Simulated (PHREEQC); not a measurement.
PHREEQC input (ion-association model, phreeqc.dat):

```
SOLUTION 1
  temp 82
  units mmol/kgw
  pH 7 charge
  S(6) 2.1
  Cu(2) 2.1
  Cl 2.01
  Fe(3) 0.67
END
```

Output (species under 1e-12 mol/kgw left out):

```
Initial solution 1.

-----------------------------Solution composition------------------------------

	Elements           Molality       Moles

	Cl                2.010e-03   2.010e-03
	Cu(2)             2.100e-03   2.100e-03
	Fe(3)             6.700e-04   6.700e-04
	S(6)              2.100e-03   2.100e-03

----------------------------Description of solution----------------------------

                                       pH  =   3.159      Charge balance
                                       pe  =   4.000
    Specific Conductance (µS/cm,  82°C)  = 1971
                        Density (g/cm³)  =   0.97096
                               Volume (L)  =   1.03039
                        Activity of water  =   1.000
                 Ionic strength (mol/kgw)  =   8.552e-03
                       Mass of water (kg)  =   1.000e+00
                 Total alkalinity (eq/kg)  =  -1.340e-03
                       Temperature (°C)  =  82.00
                  Electrical balance (eq)  =   4.504e-13
 Percent error, 100*(Cat-|An|)/(Cat+|An|)  =   0.00
                               Iterations  =  11
                                  Total H  = 1.110146e+02
                                  Total O  = 5.551569e+01

----------------------------Distribution of species----------------------------

                                               Log       Log       Log    mole V
   Species          Molality    Activity  Molality  Activity     Gamma  cm³/mol

   H+              7.630e-04   6.936e-04    -3.117    -3.159    -0.041      0.00
   OH-             4.531e-10   4.058e-10    -9.344    -9.392    -0.048     -4.65
   H2O             5.551e+01   9.999e-01     1.744    -0.000     0.000     18.56
Cl            2.010e-03
   Cl-             1.947e-03   1.745e-03    -2.711    -2.758    -0.048     17.35
   CuCl+           6.246e-05   5.604e-05    -4.204    -4.252    -0.047     -7.37
   FeCl+2          3.137e-07   2.056e-07    -6.503    -6.687    -0.184     (0)
   CuCl2           8.794e-08   8.811e-08    -7.056    -7.055     0.001     67.38
   FeCl2+          3.908e-10   3.516e-10    -9.408    -9.454    -0.046     (0)
   CuCl3-          1.420e-12   1.274e-12   -11.848   -11.895    -0.047     (0)
Cu(2)         2.100e-03
   Cu+2            1.729e-03   1.146e-03    -2.762    -2.941    -0.179    -28.14
   CuSO4           3.087e-04   3.093e-04    -3.510    -3.510     0.001     16.99
   CuCl+           6.246e-05   5.604e-05    -4.204    -4.252    -0.047     -7.37
   CuCl2           8.794e-08   8.811e-08    -7.056    -7.055     0.001     67.38
   Cu2(OH)2+2      2.130e-08   1.381e-08    -7.672    -7.860    -0.188     (0)
   CuOH+           1.841e-08   1.651e-08    -7.735    -7.782    -0.047     (0)
   Cu(OH)2         4.964e-11   4.974e-11   -10.304   -10.303     0.001     (0)
   CuCl3-          1.420e-12   1.274e-12   -11.848   -11.895    -0.047     (0)
Fe(3)         6.700e-04
   Fe(OH)2+        4.336e-04   3.906e-04    -3.363    -3.408    -0.045     (0)
   FeOH+2          2.033e-04   1.332e-04    -3.692    -3.875    -0.184     (0)
   FeSO4+          2.858e-05   2.571e-05    -4.544    -4.590    -0.046     (0)
   Fe+3            2.018e-06   8.558e-07    -5.695    -6.068    -0.373     (0)
   Fe(SO4)2-       7.183e-07   6.445e-07    -6.144    -6.191    -0.047     (0)
   Fe(OH)3         5.828e-07   5.839e-07    -6.235    -6.234     0.001     (0)
   Fe2(OH)2+4      3.752e-07   6.615e-08    -6.426    -7.179    -0.754     (0)
   FeCl+2          3.137e-07   2.056e-07    -6.503    -6.687    -0.184     (0)
   FeHSO4+2        1.109e-07   7.187e-08    -6.955    -7.143    -0.188     (0)
   Fe3(OH)4+5      9.826e-10   6.526e-11    -9.008   -10.185    -1.178     (0)
   FeCl2+          3.908e-10   3.516e-10    -9.408    -9.454    -0.046     (0)
   Fe(OH)4-        5.832e-12   5.253e-12   -11.234   -11.280    -0.045     (0)
S(6)          2.100e-03
   SO4-2           1.451e-03   9.503e-04    -2.838    -3.022    -0.184     15.18
   HSO4-           3.100e-04   2.781e-04    -3.509    -3.556    -0.047     41.33
   CuSO4           3.087e-04   3.093e-04    -3.510    -3.510     0.001     16.99
   FeSO4+          2.858e-05   2.571e-05    -4.544    -4.590    -0.046     (0)
   Fe(SO4)2-       7.183e-07   6.445e-07    -6.144    -6.191    -0.047     (0)
   FeHSO4+2        1.109e-07   7.187e-08    -6.955    -7.143    -0.188     (0)

------------------------------Saturation indices-------------------------------

  Phase               SI** log IAP   log K(355 K,   1 atm)

  Fe(OH)3(a)       -1.48      3.41    4.89  Fe(OH)3
  Goethite          6.11      3.41   -2.70  FeOOH
  H2(g)           -14.55    -17.67   -3.13  H2
  H2O(g)           -0.30     -0.00    0.30  H2O
  Hematite         14.45      6.82   -7.64  Fe2O3
  O2(g)           -38.48    -41.59   -3.11  O2

**For a gas, SI = log10(fugacity). Fugacity = pressure * phi / 1 atm.
  For ideal gases, phi = 1.
```

No solid was allowed to form. Examples of supersaturated solids here: Hematite (slow to form), Goethite (slow to form). Others may be too. Species that the database lacks are ignored. Constants without temperature data keep their 25 °C values here. Rows of some solids may be left out of the saturation table. The pe isn't typed and stays at its default of 4, so the indices of metals, sulfur and redox gases mean little. The printed conductance leaves out ions that have no diffusion coefficient in the database. Solids whose constants lack an enthalpy keep their 25 °C log K in the table.
